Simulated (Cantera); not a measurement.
An isothermal, constant-pressure homogeneous reactor starts with CH₄ : CO₂ = 1 : 1.9 (molar parts), at 2050 K and 15800 Torr. Integrator tolerance rtol = 1e-08.

Model: GRI-Mech 3.0 (53 species, 325 reactions), integrated in Cantera. The pressure lies above the range GRI-Mech 3.0 was tuned for (to about 10 atm).

Task: What does this change do: temperature 2050 to 1325 K?

Result: 
| quantity | before | after |
|---|---|---|
| x(CH₄) at 7.00 s | 1.28e-6 (gas-phase equilibrium 1.38e-6) | 0.181 (gas-phase equilibrium 0.00299) |
| x(CO₂) at 7.00 s | 0.0532 (gas-phase equilibrium 0.0532) | 0.459 (gas-phase equilibrium 0.0883) |
| x(HCO) at 7.00 s | 9.46e-7 (gas-phase equilibrium 9.46e-7) | 5.07e-10 (gas-phase equilibrium 7.44e-9) |
| x(H₂O₂) at 7.00 s | 5.62e-11 (gas-phase equilibrium 5.62e-11) | <1e-12 (gas-phase equilibrium <1e-12) |
| x(HO₂) at 7.00 s | 7.69e-12 (gas-phase equilibrium 7.69e-12) | <1e-12 (gas-phase equilibrium <1e-12) |
| x(CH₂O) at 7.00 s | 1.27e-6 (gas-phase equilibrium 1.27e-6) | 8.03e-7 (gas-phase equilibrium 1.50e-6) |
